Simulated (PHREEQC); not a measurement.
Dissolve 0.0006 mol/kgw H2S, 0.0017 mol/kgw H3AsO3 and 0.0075 mol/kgw (NH4)2HPO4 at 25 °C. Closed to the air; pH follows from the charge balance.

Equilibrium calculation in PHREEQC: ion-association model, wateq4f.dat.

Each row changes one thing in this solution. This is a speciation only: nothing precipitates in the calculation.

```csv
case,pH,ionic strength (mol/kgw),NH4+ (mol/kgw),H3AsO3 (mol/kgw),NH3 (mol/kgw),H2AsO3- (mol/kgw),SI of Arsenolite (As2O3)
as made,7.88,0.0210,0.0145,0.00132,0.000541,8.18e-5,-4.37
H2S left out,7.96,0.0211,0.0143,0.00158,0.000654,0.000119,-4.22
(NH4)2HPO4 from 0.0075 to 0.00675 mol/kgw,7.87,0.0189,0.0130,0.00132,0.000479,7.96e-5,-4.37
(NH4)2HPO4 replaced by NH4Cl at the same molality,3.99,0.00761,0.00750,0.00140,3.81e-8,1.07e-8,-4.32
0.00037 mol/kgw HF added,7.77,0.0209,0.0146,0.00134,0.000421,6.39e-5,-4.36
H2S replaced by Na2S at the same molality,8.23,0.0221,0.0138,0.00123,0.00116,0.000172,-4.43
```

Species that the database lacks are ignored. Some of these states are supersaturated (in Orpiment (slow to form), As2S3(am), for instance). H3PO4, which wateq4f.dat lacks, is added to it with the constant of phreeqc.dat. The polysulfide entries of wateq4f.dat were taken out for this run.
